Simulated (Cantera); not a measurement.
An adiabatic, constant-pressure homogeneous reactor starts with C2H4 : O2 : N2 = 1 : 4 : 15 (molar parts), equivalence ratio 0.75, at 1800 K and 1.01 bar.

Computed with Cantera and GRI-Mech 3.0 (53 species, 325 reactions). GRI-Mech 3.0 was tuned for natural gas; its chemistry of ethylene as a main component is partial and can be far from experiment.

**Question.** Predict: time of steepest temperature rise; temperature at 0.100 s; equilibrium temperature; x(O2) at 0.100 s; x(N2O) at 0.100 s; x(NO2) at 0.100 s.

**Answer.** 
```json
{
  "time_of_steepest_temperature_rise": "13.7 µs",
  "temperature at 0.100 s": "2819 K",
  "equilibrium_temperature": "2819 K",
  "x(O2) at 0.100 s": "0.0526 (gas-phase equilibrium 0.0526)",
  "x(N2O) at 0.100 s": "9.64e-7 (gas-phase equilibrium 9.64e-7)",
  "x(NO2) at 0.100 s": "6.00e-6 (gas-phase equilibrium 6.00e-6)"
}
```
